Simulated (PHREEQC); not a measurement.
Polishing slurry liquid (model solution)

Make-up at 55 °C: 21 mmol/kgw TMAH, 0.0051 mmol/kgw H4SiO4 and 0.018 mmol/kgw CO2. Closed to the air; pH follows from the charge balance.

Model: ion-association model, wateq4f.dat, run in PHREEQC.

### Question
Give the saturation index SI = log(IAP/K) of Chalcedony (SiO2), Quartz (SiO2), before anything precipitates. Which could form?

### Answer
Chalcedony -4.13; Quartz -3.79. All of them are undersaturated. (pH 11.40.)

(CH3)4N+ isn't in the database: it is added as a free cation with an ion size of 4 Å. Constants without temperature data keep their 25 °C values here.

A positive SI says that a solid can form, not how fast.
